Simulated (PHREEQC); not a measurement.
A solution holds 1.4 mol/kgw MgSO4, 0.041 mol/kgw SrCl2 and 0.68 mol/kgw LiCl, at 25 °C and 10 atm. Closed to the air; pH follows from the charge balance.

Equilibrium calculation in PHREEQC: Pitzer model, pitzer.dat.

This is a speciation only: nothing precipitates in the calculation.

Estimate the activity of water, osmotic coefficient, density.

activity of water 0.934; osmotic coefficient 0.879; density 1.168 g/cm³.

The solution is supersaturated, for example in Celestite, so a real one may precipitate; this is no full list.
